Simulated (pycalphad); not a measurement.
**Effect of Si content in Zr-Si**

CALPHAD calculation (pycalphad, COST 507 light-alloy database (1999)), 1 atm. The database dates from 1999; later assessments differ in places, in temperatures and in the compounds included. Amounts are mole fractions of atoms.

| alloy | liquidus (K) | first solid | solidus (K) | phases at 1000 K |
|---|---|---|---|---|
| Zr-0.4887Si (wt.%) | 2094 | bcc | 1814 | hcp 0.94, SIZR3 0.06 |
| Zr-0.9882Si (wt.%) | 2048 | bcc | 1814 | hcp 0.87, SIZR3 0.13 |
| Zr-2.021Si (wt.%) | 1923 | bcc | 1814 | hcp 0.75, SIZR3 0.25 |
| Zr-3.102Si (wt.%) | 1856 | SIZR3 | 1814 | hcp 0.62, SIZR3 0.38 |
| Zr-4.235Si (wt.%) | 1975 | SIZR2 | 1814 | SIZR3 0.50, hcp 0.50 |

Database names, with the compositions (at.%) that they take in these runs: SIZR3: Zr 75 Si 25.
